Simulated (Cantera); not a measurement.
Equilibrium for silicon etching in halogen gases: Si + Br2

Feed: 1 mol Si, 3.4 mol Br2, equilibrated at 75.0 Torr.

Cantera equilibrium calculation (NASA polynomials, part measured and part estimated; ideal gas, pure solids and liquids). Candidate condensed phases: Br2, Si; 9 gas species. The tables' values for SiBr3 are old estimates; treat these amounts as uncertain. Kinetics and transport are ignored.

| T (K) | log p Br | log p SiBr4 | log p Br2 | log p SiBr3 |
|---|---|---|---|---|
| 1473 | -1.38 | -1.48 | -1.59 | -4.06 |
| 1498 | -1.35 | -1.49 | -1.64 | -3.92 |
| 1523 | -1.32 | -1.50 | -1.69 | -3.78 |
| 1548 | -1.29 | -1.51 | -1.75 | -3.64 |
| 1573 | -1.27 | -1.52 | -1.81 | -3.50 |
| 1598 | -1.25 | -1.53 | -1.87 | -3.36 |
| 1623 | -1.23 | -1.55 | -1.93 | -3.23 |
| 1648 | -1.21 | -1.56 | -2.00 | -3.10 |
| 1673 | -1.20 | -1.58 | -2.07 | -2.98 |
| 1698 | -1.19 | -1.60 | -2.13 | -2.86 |
log p: log10 of the partial pressure in bar; nothing condenses.

From 1473 K to 1698 K nothing is condensed. The main Si-bearing gas is SiBr4 throughout.
